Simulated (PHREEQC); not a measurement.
0.015 g of hydrous ferric oxide (600 m²/g; 0.2 weak and 0.005 strong sites per Fe, Dzombak-Morel constants, diffuse double layer) in 1 kg of water with 0.005 mol/kgw of an inert sodium salt and 2.7e-07 mol/kgw Na2HAsO4, 1.8e-06 mol/kgw NaAsO2 and 2.8e-05 mol/kgw NaF, at 25 °C; the pH is set by adding NaOH or the inert anion's acid. No oxygen is let in. No CO2 enters from the air. No solid was allowed to form.

The numbers come from PHREEQC with the ion-association model, wateq4f.dat.

```
pH    As sorbed (%)  As sorbed (%)  F sorbed (%)  surface charge σ (C/m²)  surface potential ψ (mV)
----  -------------  -------------  ------------  -----------------------  ------------------------
4               0.0           65.1          33.6                    0.127                       175
4.38            0.0              …          28.4                        …                       164
4.75            0.0           77.5          22.6                    0.082                       153
5.12            0.0           80.9          16.7                    0.064                       141
5.5             0.0           83.2          11.3                    0.049                       127
5.88            0.0           84.6           6.9                    0.036                       112
6.25            2.9           85.4           3.9                    0.026                        96
6.62            5.6           85.8           2.0                    0.018                        78
7.38            6.5           86.0           0.4                    0.007                        38
7.75            4.8           85.7           0.2                    0.003                        18
8.12            0.0              …           0.1                   -0.001                        -3
8.5             0.0           83.0           0.0                   -0.004                       -24
8.88            0.0           77.9           0.0                   -0.008                       -45
9.25            0.0           66.8           0.0                   -0.014                       -65
9.62            0.0           49.5           0.0                   -0.020                       -84
10              0.0           28.8           0.0                   -0.031                      -103
```

Problem. What belongs in the gaps?

Solution. 
- 4.38, As sorbed (%): 72.4
- 4.38, surface charge σ (C/m²): 0.102
- 8.12, As sorbed (%): 85.0

Complexes and solids missing from the database can't appear.
